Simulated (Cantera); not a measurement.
An isothermal, constant-pressure homogeneous reactor starts with 55.3 % CH4, 44.3 % CO2, 0.426 % N2, at 1300 K and 79000 Pa.

Cantera simulation using GRI-Mech 3.0 (53 species, 325 reactions); the numbers are that mechanism's predictions, not measurements.

One state of this run: x CH4 = 0.480; x CO2 = 0.412; x HCO = 5.11e-12; x H = 8.46e-8; x C2H4 = 0.00459; x OH = 3.68e-10. x: mole fraction; the columns are a selection and need not sum to one.

Task: Which value of t (s) does it belong to?
(A) 1.00e-5
(B) 0.00102
(C) 10.7
(D) 50.0

Result: C, 10.7
